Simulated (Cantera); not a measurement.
Cantera run:

```python
import numpy as np
import cantera as ct

gas_names = """
    Hg H2 NO2 NH3
""".split()
cond_names = """
    HgO(s)
""".split()


def load(file, names, dense=False):
    # The tables refer to 1 bar. Condensed volumes are neglected.
    table = {s.name: s for s in ct.Species.list_from_file(file)}
    out = []
    for n in names:
        d = dict(table[n].input_data)
        d["thermo"] = dict(d["thermo"], **{"reference-pressure": 1e5})
        if dense:
            d["equation-of-state"] = {"model": "constant-volume", "density": "1e6 g/cm^3"}
        out.append(ct.Species.from_dict(d))
    return out


species = {s.name: s for s in load("nasa_gas.yaml", gas_names) + load("nasa_condensed.yaml", cond_names)}
# Each term lists the table entries of one substance; the one whose range holds T is used.
reactions = {
    '4 Hg(g) + 3 H2(g) + 2 NO2(g) = 4 HgO + 2 NH3(g)':
        [(-4, ['Hg']), (-3, ['H2']), (-2, ['NO2']), (4, ['HgO(s)']), (2, ['NH3'])],
}


def pick(names, T):
    return next(species[n] for n in names if species[n].thermo.min_temp <= T <= species[n].thermo.max_temp)


results = []
for label, terms in reactions.items():
    print(label)
    print("     T/K   dH/kJ  dS/(J/K)   dG/kJ   log10 K")
    for T in [500, 600, 700, 800, 900, 1000]:
        used = [(nu, pick(names, T)) for nu, names in terms]
        dH = sum(nu * s.thermo.h(T) for nu, s in used) / 1e6
        dS = sum(nu * s.thermo.s(T) for nu, s in used) / 1e3
        dG = dH - T * dS / 1e3
        logK = -dG * 1e6 / (ct.gas_constant * T * np.log(10))
        results.append((label, T, dH, dS, dG, logK, [s.name for _, s in used]))
        print(f"{T:8g} {dH:8.1f} {dS:8.1f} {dG:8.1f} {logK:8.2f}")
```

It prints:

```
4 Hg(g) + 3 H2(g) + 2 NO2(g) = 4 HgO + 2 NH3(g)
     T/K   dH/kJ  dS/(J/K)   dG/kJ   log10 K
     500   -765.3   -896.9   -316.8    33.10
     600   -761.5   -890.0   -227.5    19.80
     700   -756.6   -882.6   -138.9    10.36
     800   -751.0   -875.1    -51.0     3.33
     900   -744.8   -867.7     36.2    -2.10
    1000   -738.0   -860.6    122.6    -6.40
```

Cantera with NASA thermochemical tables; ideal gases at 1 bar, condensed phases pure. Condensed species are held in their standard states even where they would react or evaporate.
